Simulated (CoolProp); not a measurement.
CHF3 (R23) at 298.15 K and 1.37 MPa flows at 1.4 m/s in a round tube of 1 mm bore and 45 µm roughness, fully developed (64/Re and Nu = 3.66 if laminar; Colebrook and Gnielinski if turbulent). Each further row changes one setting.

Computed with CoolProp (reference Helmholtz-energy equation of state, Penoncello 2003).

```tsv
case	Reynolds number	Darcy friction factor	pressure drop (Pa/m)	heat-transfer coefficient (W/(m² K))	mass flow (kg/h)
as stated	___	0.0738	___	422	___
velocity 2.8 m/s	8070	0.0711	12100	943	0.345
diameter 2 mm	8070	0.0551	1180	___	___
```

Complete the blanks.


- as stated, Reynolds number: 4030
- as stated, pressure drop (Pa/m): 3150
- as stated, mass flow (kg/h): 0.172
- diameter 2 mm, heat-transfer coefficient (W/(m² K)): 359
- diameter 2 mm, mass flow (kg/h): 0.690

Viscosity comes from a separate model (Shan 2000). Thermal conductivity comes from a separate model (Shan 2000).
